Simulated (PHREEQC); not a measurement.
Consider water at 20 °C with 0.0011 mol HF, 0.0034 mol (CH3)4NF and 3e-05 mol H3PO4 per kg of water. Closed to the air; pH follows from the charge balance.

Equilibrium calculation in PHREEQC: ion-association model, wateq4f.dat.

This is a speciation only: nothing precipitates in the calculation.

Task: Order these F species by the share of F that they hold, largest first: HF, HF2-, H2F2, F-.

Result: F- (79 %), HF (20 %), HF2- (0.53 %), H2F2 (0.11 %)

The pH is 3.71 and the ionic strength 0.00361 mol/kgw. Complexes and solids missing from the database can't appear. (CH3)4N+ isn't in the database: it is added as a free cation with an ion size of 4 Å. H3PO4, which wateq4f.dat lacks, is added to it with the constant of phreeqc.dat.
